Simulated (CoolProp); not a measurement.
The fluid at 323.24 K and 0.248 MPa flows at 0.063 m/s in a round tube of 12.7 mm bore and 15 µm roughness, fully developed (64/Re and Nu = 3.66 if laminar; Colebrook and Gnielinski if turbulent). The same conditions are run with several fluids, on thermodynamics alone (safety and materials aside).

Computed with CoolProp (reference Helmholtz-energy equation of state of each fluid (n-octane: Beckmüller 2019; n-heptane: Span 2003; toluene: Lemmon 2006; ethanol: Schroeder 2014; n-dodecane: Lemmon 2004)).

```
fluid       Reynolds number  Darcy friction factor  pressure drop (Pa/m)  heat-transfer coefficient (W/(m² K))  mass flow (kg/h)
----------  ---------------  ---------------------  --------------------  ------------------------------------  ----------------
n-octane               1400                 0.0457                  4.84                                  33.8              19.5
n-heptane              1740                 0.0368                  3.78                                  33.1              18.9
toluene                1600                 0.0400                  5.24                                  35.6              24.1
ethanol                 887                 0.0722                  8.61                                  45.8              21.9
n-dodecane              635                  0.101                  11.5                                  37.3              20.9
```

Transport values come from each fluid's own correlations.
